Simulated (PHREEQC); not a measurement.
PHREEQC input (Pitzer model, pitzer.dat):

```
SOLUTION 1
  temp 75
  units mol/kgw
  pH 7 charge
  S(6) 0.39
  Na 0.78
END
```

Output:

```
Initial solution 1.

-----------------------------Solution composition------------------------------

	Elements           Molality       Moles

	Na                7.800e-01   7.800e-01
	S(6)              3.900e-01   3.900e-01

----------------------------Description of solution----------------------------

                                       pH  =   6.945      Charge balance
                                       pe  =   4.000
    Specific Conductance (µS/cm,  75°C)  = 103881
                        Density (g/cm³)  =   1.02043
                               Volume (L)  =   1.03427
                        Activity of water  =   0.985
                 Ionic strength (mol/kgw)  =   1.170e+00
                       Mass of water (kg)  =   1.000e+00
                 Total alkalinity (eq/kg)  =   1.300e-15
                       Temperature (°C)  =  75.00
                  Electrical balance (eq)  =   2.840e-11
 Percent error, 100*(Cat-|An|)/(Cat+|An|)  =   0.00
                               Iterations  =  10
                         Gamma iterations  =   4
                      Osmotic coefficient  =   0.70933
                         Density of water  =   0.97484
                                  Total H  = 1.110124e+02
                                  Total O  = 5.706622e+01

----------------------------Distribution of species----------------------------

                                                    MacInnes  MacInnes
                                MacInnes       Log       Log       Log    mole V
   Species          Molality    Activity  Molality  Activity     Gamma  cm³/mol

   OH-             3.094e-06   1.781e-06    -5.509    -5.749    -0.240     -1.55
   H+              2.796e-07   1.136e-07    -6.554    -6.945    -0.391      0.00
   H2O             5.551e+01   9.852e-01     1.744    -0.006     0.000     18.48
Na            7.800e-01
   Na+             7.800e-01   4.017e-01    -0.108    -0.396    -0.288      0.98
S(6)          3.900e-01
   SO4-2           3.900e-01   3.209e-02    -0.409    -1.494    -1.085     19.72
   HSO4-           2.815e-06   1.546e-06    -5.551    -5.811    -0.260     42.74

------------------------------Saturation indices-------------------------------

  Phase               SI** log IAP   log K(348 K,   1 atm)

  H2O(g)           -0.43     -0.01    0.42  H2O
  Mirabilite       -2.49     -2.35    0.14  Na2SO4:10H2O
  Thenardite       -1.73     -2.29   -0.56  Na2SO4

**For a gas, SI = log10(fugacity). Fugacity = pressure * phi / 1 atm.
  For ideal gases, phi = 1.
```

No solid was allowed to form. Away from 25 °C the constants follow the database's enthalpies or fits; those with neither stay at their 25 °C values. Rows of some solids may be left out of the saturation table. The pe isn't typed and stays at its default of 4, so the indices of metals, sulfur and redox gases mean little. Solids whose constants lack an enthalpy keep their 25 °C log K in the table.
